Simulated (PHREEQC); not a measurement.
Solution (25 °C): 0.0174 mol/kgw Na2S, 0.00054 mol/kgw NaHCO3 and 0.000118 mol/kgw ZnCl2. Closed to the air; pH follows from the charge balance.

Equilibrium calculation in PHREEQC: ion-association model, phreeqc.dat.

Question: Give the saturation index SI = log(IAP/K) of Zn(OH)2(e) (Zn(OH)2), Sphalerite (ZnS), before anything precipitates. Which could form?

Answer: Zn(OH)2(e) -2.47; Sphalerite +6.66. Supersaturated: Sphalerite. (pH 12.05.)

With this much S-2 the pH rests on the database's HS-/S-2 constant; if that pK is higher, the solution is more alkaline. The database's pK near 12.9 for HS-/S-2 is now thought far too low, so its S-2 is overstated.

A positive SI says that a solid can form, not how fast.
